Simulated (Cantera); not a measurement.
A Cantera script and its output.

```python
import numpy as np
import cantera as ct

gas = ct.Solution("gri30.yaml")


def delay(T, t_max=10):
    gas.TPX = T, 100000, {'C2H4': 1, 'O2': 3.26, 'N2': 12.3}
    reactor = ct.IdealGasReactor(gas, clone=False)
    net = ct.ReactorNet([reactor])
    net.rtol, net.atol = 1e-8, 1e-16
    while net.time < t_max:
        t_old, T_old = net.time, reactor.T
        net.step()
        if reactor.T > T + 400:  # ignition: a rise of 400 K
            return t_old + (T + 400 - T_old) / (reactor.T - T_old) * (net.time - t_old)
    return np.nan


taus = []
for T in [1198, 1273, 1348, 1423, 1498]:
    taus.append(delay(T))
    print(f"T0 = {T:6g} K   tau = {taus[-1]:.4e} s")

# d ln(tau) / d ln(k), from doubling and halving each rate constant
T, sens = 1348, []
for i in range(gas.n_reactions):
    gas.set_multiplier(2.0, i)
    up = delay(T)
    gas.set_multiplier(0.5, i)
    down = delay(T)
    gas.set_multiplier(1.0, i)
    sens.append((np.log(up / down) / np.log(4.0), gas.reaction(i).equation))
sens.sort(key=lambda x: -abs(x[0]))
print(f"sensitivities at {T} K")
for s, eq in sens[:10]:
    print(f"{s:8.3f}  {eq}")
```

Output:

```
T0 =   1198 K   tau = 4.1807e-04 s
T0 =   1273 K   tau = 1.3265e-04 s
T0 =   1348 K   tau = 7.0349e-05 s
T0 =   1423 K   tau = 4.4909e-05 s
T0 =   1498 K   tau = 3.1470e-05 s
sensitivities at 1348 K
  -0.739  C2H3 + O2 <=> CH2CHO + O
  -0.701  C2H4 + O <=> CH2CHO + H
   0.630  C2H4 + O <=> CH3 + HCO
   0.589  C2H3 + O2 <=> CH2O + HCO
  -0.557  H + O2 <=> O + OH
  -0.186  C2H4 + OH <=> C2H3 + H2O
  -0.160  HCO + M <=> CO + H + M
   0.149  HCO + O2 <=> CO + HO2
  -0.137  CH2CO + H (+M) <=> CH2CHO (+M)
   0.082  C2H4 + H (+M) <=> C2H5 (+M)
```

Model: GRI-Mech 3.0 (53 species, 325 reactions), integrated in Cantera. GRI-Mech 3.0 was tuned for natural gas; its chemistry of ethylene as a main component is partial and can be far from experiment.
